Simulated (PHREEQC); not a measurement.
Part of a PHREEQC output (ion-association model, wateq4f.dat) (species under 1e-09 mol/kgw left out):

```
Initial solution 1.

-----------------------------Solution composition------------------------------

	Elements           Molality       Moles

	Cs                9.600e-03   9.600e-03
	F                 1.896e-01   1.896e-01

----------------------------Description of solution----------------------------

                                       pH  =   2.170      Charge balance
                                       pe  =   4.000
                        Activity of water  =   0.997
                 Ionic strength (mol/kgw)  =   1.715e-02
                       Mass of water (kg)  =   1.000e+00
                 Total alkalinity (eq/kg)  =  -1.800e-01
                       Temperature (°C)  =  25.00
                  Electrical balance (eq)  =  -1.881e-14
 Percent error, 100*(Cat-|An|)/(Cat+|An|)  =  -0.00
                               Iterations  =   9
                                  Total H  = 1.111924e+02
                                  Total O  = 5.550622e+01

----------------------------Distribution of species----------------------------

                                               Log       Log       Log    mole V
   Species          Molality    Activity  Molality  Activity     Gamma  cm³/mol

   H+              7.553e-03   6.761e-03    -2.122    -2.170    -0.048      0.00
   H2O             5.551e+01   9.971e-01     1.744    -0.001     0.000     18.07
Cs            9.600e-03
   Cs+             9.600e-03   8.430e-03    -2.018    -2.074    -0.056     (0)
F             1.896e-01
   HF              1.072e-01   1.077e-01    -0.970    -0.968     0.002     (0)
   H2F2            3.009e-02   3.021e-02    -1.522    -1.520     0.002     (0)
   F-              1.214e-02   1.062e-02    -1.916    -1.974    -0.058     (0)
   HF2-            5.015e-03   4.387e-03    -2.300    -2.358    -0.058     (0)

------------------------------Saturation indices-------------------------------

  Phase               SI** log IAP   log K(298 K,   1 atm)

  H2(g)           -12.34    -15.49   -3.15  H2
  H2O(g)           -1.51     -0.00    1.51  H2O
  O2(g)           -58.51    -61.40   -2.89  O2

**For a gas, SI = log10(fugacity). Fugacity = pressure * phi / 1 atm.
  For ideal gases, phi = 1.
```

Question: What share of the F does its main species hold, and what mean charge does dissolved F carry?

Answer: HF holds 57 % of the F; over all its species the charge per F is -0.09.

Precipitation was switched off in this run. Complexes and solids missing from the database can't appear. wateq4f.dat counts part of the HF as a dimer, H2F2, which phreeqc.dat doesn't know; its constant is uncertain. Rows of some solids may be left out of the saturation table. The pe isn't typed and stays at its default of 4, so the indices of metals, sulfur and redox gases mean little.
